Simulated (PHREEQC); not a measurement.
# Leach liquor: an equilibrium model

Dissolve 0.19 mol H2SO4, 0.0026 mol CuSO4 and 0.0039 mol Fe2(SO4)3 per kg of water at 25 °C. Closed to the air; pH follows from the charge balance.

Model: ion-association model, phreeqc.dat, run in PHREEQC.

Problem. Give the saturation index SI = log(IAP/K) of Goethite (FeOOH), Hematite (Fe2O3), before anything precipitates. Which could form?

Solution. Goethite -1.20; Hematite -0.39. All of them are undersaturated. (pH 0.78.)
